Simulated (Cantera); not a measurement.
Source: NASA polynomial tables (part measured, part estimated), evaluated in Cantera. Values are per mole of reaction as written; species without (g) are pure solids or liquids, kept so even where they would boil at 1 bar. VN, ZrN: taken at fixed stoichiometry.

Between 1650 and 1800 K, where is each reaction favourable under standard conditions?
- 2 Al + N2(g) → 2 AlN
- 2 Zr + N2(g) → 2 ZrN
- 2 V + N2(g) → 2 VN


- 2 Al + N2(g) → 2 AlN: ΔG° is -271 kJ at 1650 K and -236 kJ at 1800 K; it stays negative (K > 1). ΔH° is -657 kJ and ΔS° -234 J/K at 1800 K.
- 2 Zr + N2(g) → 2 ZrN: ΔG° is -426 kJ at 1650 K and -399 kJ at 1800 K; it stays negative (K > 1). ΔH° is -717 kJ and ΔS° -177 J/K at 1800 K.
- 2 V + N2(g) → 2 VN: ΔG° is -158 kJ at 1650 K and -135 kJ at 1800 K; it stays negative (K > 1). ΔH° is -416 kJ and ΔS° -156 J/K at 1800 K.
